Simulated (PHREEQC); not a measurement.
PHREEQC input (ion-association model, wateq4f.dat):

```
SOLUTION 1
  temp 25
  units mol/kgw
  pH 7 charge
  N(5) 0.078
  Pb 0.039
  Cl 0.1095
  Cu(2) 0.054
  S(6) 0.1
  Na 0.0015
END
```

Output (species under 1e-10 mol/kgw left out):

```
Initial solution 1.

-----------------------------Solution composition------------------------------

	Elements           Molality       Moles

	Cl                1.095e-01   1.095e-01
	Cu(2)             5.400e-02   5.400e-02
	N(5)              7.800e-02   7.800e-02
	Na                1.500e-03   1.500e-03
	Pb                3.900e-02   3.900e-02
	S(6)              1.000e-01   1.000e-01

----------------------------Description of solution----------------------------

                                       pH  =   0.973      Charge balance
                                       pe  =   4.000
                        Activity of water  =   0.992
                 Ionic strength (mol/kgw)  =   3.399e-01
                       Mass of water (kg)  =   1.000e+00
                 Total alkalinity (eq/kg)  =  -2.000e-01
                       Temperature (°C)  =  25.00
                  Electrical balance (eq)  =   3.082e-13
 Percent error, 100*(Cat-|An|)/(Cat+|An|)  =   0.00
                               Iterations  =  11
                                  Total H  = 1.112124e+02
                                  Total O  = 5.614022e+01

----------------------------Distribution of species----------------------------

                                               Log       Log       Log    mole V
   Species          Molality    Activity  Molality  Activity     Gamma  cm³/mol

   H+              1.367e-01   1.063e-01    -0.864    -0.973    -0.109      0.00
   H2O             5.551e+01   9.919e-01     1.744    -0.004     0.000     18.07
Cl            1.095e-01
   Cl-             9.211e-02   6.185e-02    -1.036    -1.209    -0.173     (0)
   PbCl+           1.255e-02   9.177e-03    -1.901    -2.037    -0.136     (0)
   CuCl+           2.863e-03   1.943e-03    -2.543    -2.712    -0.168     (0)
   PbCl2           8.319e-04   8.996e-04    -3.080    -3.046     0.034     (0)
   PbCl3-          6.043e-05   4.420e-05    -4.219    -4.355    -0.136     (0)
   CuCl2           5.968e-05   6.454e-05    -4.224    -4.190     0.034     (0)
   PbCl4-2         4.572e-06   1.309e-06    -5.340    -5.883    -0.543     (0)
   CuCl3-          2.087e-08   1.416e-08    -7.680    -7.849    -0.168     (0)
Cu(2)         5.400e-02
   Cu+2            4.174e-02   1.167e-02    -1.379    -1.933    -0.553     (0)
   CuSO4           9.342e-03   1.010e-02    -2.030    -1.996     0.034     (0)
   CuCl+           2.863e-03   1.943e-03    -2.543    -2.712    -0.168     (0)
   CuCl2           5.968e-05   6.454e-05    -4.224    -4.190     0.034     (0)
   CuCl3-          2.087e-08   1.416e-08    -7.680    -7.849    -0.168     (0)
   CuOH+           1.604e-09   1.089e-09    -8.795    -8.963    -0.168     (0)
N(5)          7.800e-02
   NO3-            7.437e-02   4.815e-02    -1.129    -1.317    -0.189     (0)
   PbNO3+          3.628e-03   2.654e-03    -2.440    -2.576    -0.136     (0)
Na            1.500e-03
   Na+             1.469e-03   1.057e-03    -2.833    -2.976    -0.143     (0)
   NaSO4-          3.145e-05   2.246e-05    -4.502    -4.649    -0.146     (0)
Pb            3.900e-02
   Pb+2            1.302e-02   3.727e-03    -1.885    -2.429    -0.543     (0)
   PbCl+           1.255e-02   9.177e-03    -1.901    -2.037    -0.136     (0)
   PbSO4           8.217e-03   8.886e-03    -2.085    -2.051     0.034     (0)
   PbNO3+          3.628e-03   2.654e-03    -2.440    -2.576    -0.136     (0)
   PbCl2           8.319e-04   8.996e-04    -3.080    -3.046     0.034     (0)
   Pb(SO4)2-2      6.908e-04   1.977e-04    -3.161    -3.704    -0.543     (0)
   PbCl3-          6.043e-05   4.420e-05    -4.219    -4.355    -0.136     (0)
   PbCl4-2         4.572e-06   1.309e-06    -5.340    -5.883    -0.543     (0)
   Pb2OH+3         9.440e-10   5.656e-11    -9.025   -10.247    -1.222     (0)
   PbOH+           9.269e-10   6.779e-10    -9.033    -9.169    -0.136     (0)
S(6)          1.000e-01
   HSO4-           6.330e-02   4.383e-02    -1.199    -1.358    -0.160     (0)
   SO4-2           1.772e-02   4.240e-03    -1.751    -2.373    -0.621     (0)
   CuSO4           9.342e-03   1.010e-02    -2.030    -1.996     0.034     (0)
   PbSO4           8.217e-03   8.886e-03    -2.085    -2.051     0.034     (0)
   Pb(SO4)2-2      6.908e-04   1.977e-04    -3.161    -3.704    -0.543     (0)
   NaSO4-          3.145e-05   2.246e-05    -4.502    -4.649    -0.146     (0)

------------------------------Saturation indices-------------------------------

  Phase               SI** log IAP   log K(298 K,   1 atm)

  Anglesite         2.99     -4.80   -7.79  PbSO4
  Antlerite       -12.58     -4.29    8.29  Cu3(OH)4SO4
  Atacamite        -9.50     -2.16    7.34  Cu2(OH)3Cl
  Brochantite     -19.63     -4.29   15.34  Cu4(OH)6SO4
  Chalcanthite     -1.68     -4.32   -2.64  CuSO4:5H2O
  Cotunnite        -0.08     -4.85   -4.77  PbCl2
  Cu(OH)2          -8.63      0.01    8.64  Cu(OH)2
  Cu2(OH)3NO3     -11.51     -2.27    9.24  Cu2(OH)3NO3
  CuOCuSO4        -15.83     -4.30   11.53  CuO:CuSO4
  CuSO4            -7.32     -4.31    3.01  CuSO4
  H2(g)            -9.95    -13.10   -3.15  H2
  H2O(g)           -1.51     -0.00    1.51  H2O
  Halite           -5.77     -4.18    1.58  NaCl
  Langite         -21.08     -4.29   16.79  Cu4(OH)6SO4:H2O
  Larnakite        -5.01     -5.29   -0.28  PbO:PbSO4
  Litharge        -13.21     -0.49   12.72  PbO
  Massicot        -13.40     -0.49   12.91  PbO
  Melanothallite   -8.08     -4.35    3.73  CuCl2
  Minium          -65.20      8.49   73.69  Pb3O4
  Mirabilite       -7.25     -8.36   -1.11  Na2SO4:10H2O
  O2(g)           -63.30    -66.19   -2.89  O2
  Pb(OH)2          -8.64     -0.49    8.15  Pb(OH)2
  Pb2O(OH)2       -27.17     -0.97   26.20  PbO:Pb(OH)2
  Pb2O3           -52.07      8.97   61.04  Pb2O3
  Pb3O2SO4        -16.17     -5.77   10.40  PbSO4:2PbO
  Pb4(OH)6SO4     -27.37     -6.27   21.10  Pb4(OH)6SO4
  Pb4O3SO4        -28.36     -6.26   22.10  PbSO4:3PbO
  PbMetal         -14.70    -10.43    4.27  Pb
  PbO:0.3H2O      -13.47     -0.49   12.98  PbO:0.33H2O
  Plattnerite     -39.84      9.46   49.30  PbO2
  Tenorite         -7.61      0.01    7.62  CuO
  Thenardite       -8.15     -8.32   -0.18  Na2SO4

**For a gas, SI = log10(fugacity). Fugacity = pressure * phi / 1 atm.
  For ideal gases, phi = 1.
```

Precipitation was switched off in this run. Saturation is exceeded, for instance for Anglesite; the values hold only as long as no solid forms. Rows of some solids may be left out of the saturation table. The pe isn't typed and stays at its default of 4, so the indices of metals, sulfur and redox gases mean little.
